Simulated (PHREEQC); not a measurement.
Part of a PHREEQC output (ion-association model, phreeqc.dat) (species under 1e-09 mol/kgw left out):

```
Initial solution 1.

-----------------------------Solution composition------------------------------

	Elements           Molality       Moles

	Al                6.300e-04   6.300e-04
	C(4)              3.394e-03   3.394e-03  Equilibrium with CO2(g)
	Cl                1.890e-03   1.890e-03
	F                 6.000e-05   6.000e-05
	K                 6.000e-05   6.000e-05
	Na                3.200e-03   3.200e-03
	S(6)              3.200e-03   3.200e-03

----------------------------Description of solution----------------------------

                                       pH  =   2.596      Charge balance
                                       pe  =   4.000
    Specific Conductance (µS/cm,  25°C)  = 1560
                        Density (g/cm³)  =   0.99747
                               Volume (L)  =   1.00316
                        Activity of water  =   1.000
                 Ionic strength (mol/kgw)  =   9.867e-03
                       Mass of water (kg)  =   1.000e+00
                 Total alkalinity (eq/kg)  =  -3.200e-03
                       Total CO2 (mol/kg)  =   3.394e-03
                       Temperature (°C)  =  25.00
                  Electrical balance (eq)  =   4.967e-14
 Percent error, 100*(Cat-|An|)/(Cat+|An|)  =   0.00
                               Iterations  =  12
                                  Total H  = 1.110156e+02
                                  Total O  = 5.552581e+01

----------------------------Distribution of species----------------------------

                                               Log       Log       Log    mole V
   Species          Molality    Activity  Molality  Activity     Gamma  cm³/mol

   H+              2.776e-03   2.537e-03    -2.557    -2.596    -0.039      0.00
   H2O             5.551e+01   9.998e-01     1.744    -0.000     0.000     18.07
Al            6.300e-04
   AlSO4+          3.902e-04   3.524e-04    -3.409    -3.453    -0.044     (0)
   Al+3            1.616e-04   7.176e-05    -3.792    -4.144    -0.352    -41.88
   AlF+2           5.743e-05   3.862e-05    -4.241    -4.413    -0.172     (0)
   Al(SO4)2-       1.916e-05   1.731e-05    -4.718    -4.762    -0.044     (0)
   AlF2+           1.151e-06   1.042e-06    -5.939    -5.982    -0.043     (0)
   AlOH+2          4.177e-07   2.809e-07    -6.379    -6.551    -0.172    -27.56
   AlHSO4+2        1.195e-07   7.928e-08    -6.923    -7.101    -0.178     (0)
C(4)          3.394e-03
   CO2             3.393e-03   3.401e-03    -2.469    -2.468     0.001     34.43
   HCO3-           6.582e-07   5.961e-07    -6.182    -6.225    -0.043     24.77
   (CO2)2          2.118e-07   2.123e-07    -6.674    -6.673     0.001     68.87
Cl            1.890e-03
   Cl-             1.890e-03   1.703e-03    -2.724    -2.769    -0.045     18.14
F             6.000e-05
   AlF+2           5.743e-05   3.862e-05    -4.241    -4.413    -0.172     (0)
   AlF2+           1.151e-06   1.042e-06    -5.939    -5.982    -0.043     (0)
   HF              2.043e-07   2.048e-07    -6.690    -6.689     0.001     12.50
   F-              5.977e-08   5.382e-08    -7.224    -7.269    -0.045     -1.25
K             6.000e-05
   K+              5.936e-05   5.347e-05    -4.227    -4.272    -0.045      9.07
   KSO4-           6.444e-07   5.835e-07    -6.191    -6.234    -0.043     34.17
Na            3.200e-03
   Na+             3.175e-03   2.870e-03    -2.498    -2.542    -0.044     -1.38
   NaSO4-          2.467e-05   2.234e-05    -4.608    -4.651    -0.043     14.32
S(6)          3.200e-03
   SO4-2           2.322e-03   1.553e-03    -2.634    -2.809    -0.175     14.77
   HSO4-           4.245e-04   3.830e-04    -3.372    -3.417    -0.045     40.34
   AlSO4+          3.902e-04   3.524e-04    -3.409    -3.453    -0.044     (0)
   NaSO4-          2.467e-05   2.234e-05    -4.608    -4.651    -0.043     14.32
   Al(SO4)2-       1.916e-05   1.731e-05    -4.718    -4.762    -0.044     (0)
   KSO4-           6.444e-07   5.835e-07    -6.191    -6.234    -0.043     34.17
   AlHSO4+2        1.195e-07   7.928e-08    -6.923    -7.101    -0.178     (0)

------------------------------Saturation indices-------------------------------

  Phase               SI** log IAP   log K(298 K,   1 atm)

  Al(OH)3(a)       -7.16      3.64   10.80  Al(OH)3
  Alunite          -5.35     -6.75   -1.40  KAl3(SO4)2(OH)6
  CO2(g)           -1.00     -2.47   -1.47  CO2	 Pressure   0.1 atm, phi 0.999
  Gibbsite         -4.47      3.64    8.11  Al(OH)3
  H2(g)           -13.24    -16.34   -3.10  H2
  H2O(g)           -1.50     -0.00    1.50  H2O
  Halite           -6.88     -5.31    1.57  NaCl
  O2(g)           -56.81    -59.70   -2.89  O2
  Sylvite          -7.94     -7.04    0.90  KCl

**For a gas, SI = log10(fugacity). Fugacity = pressure * phi / 1 atm.
  For ideal gases, phi = 1.
```

Problem. What share of the Al does its main species hold, and what mean charge does dissolved Al carry?

Solution. AlSO4+ holds 62 % of the Al; over all its species the charge per Al is 1.54.

This is a speciation only: nothing precipitates in the calculation. Fluoro complexes past AlF4- and FeF3 are missing from the database. Rows of some solids may be left out of the saturation table. The pe isn't typed and stays at its default of 4, so the indices of metals, sulfur and redox gases mean little. The printed conductance leaves out ions that have no diffusion coefficient in the database.
